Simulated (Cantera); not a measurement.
An adiabatic, constant-pressure homogeneous reactor starts with 8.93 % C2H4, 19.1 % O2, 72.0 % N2, at 1600 K and 10.0 bar.

Cantera simulation using GRI-Mech 3.0 (53 species, 325 reactions); the numbers are that mechanism's predictions, not measurements. GRI-Mech 3.0 was tuned for natural gas; its chemistry of ethylene as a main component is partial and can be far from experiment. Above 3000 K some thermodynamic fits are extrapolated.

Task: Predict: time of steepest temperature rise; temperature at 2.00 s; equilibrium temperature; x(O2) at 2.00 s; x(NO) at 2.00 s; x(NO2) at 2.00 s; x(HCO) at 2.00 s.

Result: 
```json
{
  "time_of_steepest_temperature_rise": "3.16 µs",
  "temperature at 2.00 s": "3081 K",
  "equilibrium_temperature": "3081 K",
  "x(O2) at 2.00 s": "0.00305 (gas-phase equilibrium 0.00305)",
  "x(NO) at 2.00 s": "0.00578 (gas-phase equilibrium 0.00578)",
  "x(NO2) at 2.00 s": "1.20e-6 (gas-phase equilibrium 1.20e-6)",
  "x(HCO) at 2.00 s": "1.02e-6 (gas-phase equilibrium 1.02e-6)"
}
```
